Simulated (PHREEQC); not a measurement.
Part of a PHREEQC output (ion-association model, wateq4f.dat) (species under 1e-09 mol/kgw left out):

```
Initial solution 1.

-----------------------------Solution composition------------------------------

	Elements           Molality       Moles

	C(4)              1.800e-01   1.800e-01
	K                 1.000e-02   1.000e-02
	Na                1.800e-01   1.800e-01
	P                 5.000e-03   5.000e-03

----------------------------Description of solution----------------------------

                                       pH  =   8.019      Charge balance
                                       pe  =   4.000
                        Activity of water  =   0.994
                 Ionic strength (mol/kgw)  =   1.856e-01
                       Mass of water (kg)  =   1.000e+00
                 Total alkalinity (eq/kg)  =   1.850e-01
                       Total CO2 (mol/kg)  =   1.800e-01
                       Temperature (°C)  =  20.00
                  Electrical balance (eq)  =   3.124e-13
 Percent error, 100*(Cat-|An|)/(Cat+|An|)  =   0.00
                               Iterations  =   7
                                  Total H  = 1.111919e+02
                                  Total O  = 5.606345e+01

----------------------------Distribution of species----------------------------

                                               Log       Log       Log    mole V
   Species          Molality    Activity  Molality  Activity     Gamma  cm³/mol

   OH-             9.860e-07   7.047e-07    -6.006    -6.152    -0.146     (0)
   H+              1.194e-08   9.574e-09    -7.923    -8.019    -0.096      0.00
   H2O             5.551e+01   9.938e-01     1.744    -0.003     0.000     18.05
C(4)          1.800e-01
   HCO3-           1.656e-01   1.246e-01    -0.781    -0.904    -0.124     (0)
   NaHCO3          8.537e-03   8.910e-03    -2.069    -2.050     0.019     (0)
   CO2             2.771e-03   2.892e-03    -2.557    -2.539     0.019     (0)
   CO3-2           1.712e-03   5.481e-04    -2.767    -3.261    -0.495     (0)
   NaCO3-          1.335e-03   1.004e-03    -2.875    -2.998    -0.124     (0)
K             1.000e-02
   K+              9.976e-03   7.176e-03    -2.001    -2.144    -0.143     (0)
   KHPO4-          2.446e-05   1.840e-05    -4.612    -4.735    -0.124     (0)
Na            1.800e-01
   Na+             1.697e-01   1.272e-01    -0.770    -0.896    -0.125     (0)
   NaHCO3          8.537e-03   8.910e-03    -2.069    -2.050     0.019     (0)
   NaCO3-          1.335e-03   1.004e-03    -2.875    -2.998    -0.124     (0)
   NaHPO4-         4.334e-04   3.260e-04    -3.363    -3.487    -0.124     (0)
P             5.000e-03
   HPO4-2          4.264e-03   1.315e-03    -2.370    -2.881    -0.511     (0)
   NaHPO4-         4.334e-04   3.260e-04    -3.363    -3.487    -0.124     (0)
   H2PO4-          2.773e-04   2.086e-04    -3.557    -3.681    -0.124     (0)
   KHPO4-          2.446e-05   1.840e-05    -4.612    -4.735    -0.124     (0)
   PO4-3           7.893e-07   5.593e-08    -6.103    -7.252    -1.150     (0)

------------------------------Saturation indices-------------------------------

  Phase               SI** log IAP   log K(293 K,   1 atm)

  CO2(g)           -1.13     -2.54   -1.41  CO2
  H2(g)           -24.04    -27.17   -3.13  H2
  H2O(g)           -1.64     -0.00    1.64  H2O
  Nahcolite        -1.21     -1.80   -0.59  NaHCO3
  Natron           -3.57     -5.08   -1.51  Na2CO3:10H2O
  O2(g)           -36.84    -39.69   -2.85  O2
  Thermonatrite    -5.22     -5.06    0.16  Na2CO3:H2O
  Trona            -6.29     -6.86   -0.57  NaHCO3:Na2CO3:2H2O

**For a gas, SI = log10(fugacity). Fugacity = pressure * phi / 1 atm.
  For ideal gases, phi = 1.
```

### Question
What share of the C does its main species hold, and what mean charge does dissolved C carry?

### Answer
HCO3- holds 92 % of the C; over all its species the charge per C is -0.95.

Precipitation was switched off in this run. H3PO4, which wateq4f.dat lacks, is added to it with the constant of phreeqc.dat. Rows of some solids may be left out of the saturation table. The pe isn't typed and stays at its default of 4, so the indices of metals, sulfur and redox gases mean little.
